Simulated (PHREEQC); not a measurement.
Predominance of Ag at 25 °C: total Ag 0.0001 mol/kgw, in an inert sodium salt; pH is set by adding NaOH or an inert acid, and the ionic strength runs from 0.10 to 0.24 mol/kgw over the map. No CO2 enters from the air. The second axis is pe, inside the stability field of water, with full redox equilibrium. Only these solids could form: Ag2O, AgMetal.  Each point names the form that holds most of the Ag.

Equilibrium calculation in PHREEQC: ion-association model, wateq4f.dat.

Which form predominates at each of these points? (1) pH 2, pe 12.5 (Eh 0.74 V); (2) pH 12, pe -8.5 (Eh -0.50 V); (3) pH 6, pe 12.5 (Eh 0.74 V); (4) pH 10, pe 2 (Eh 0.12 V).

(1) Ag+; (2) AgMetal (solid); (3) Ag+; (4) AgMetal (solid).

Phases and species missing from the database can't appear, and slow reactions may keep a real system off this map.
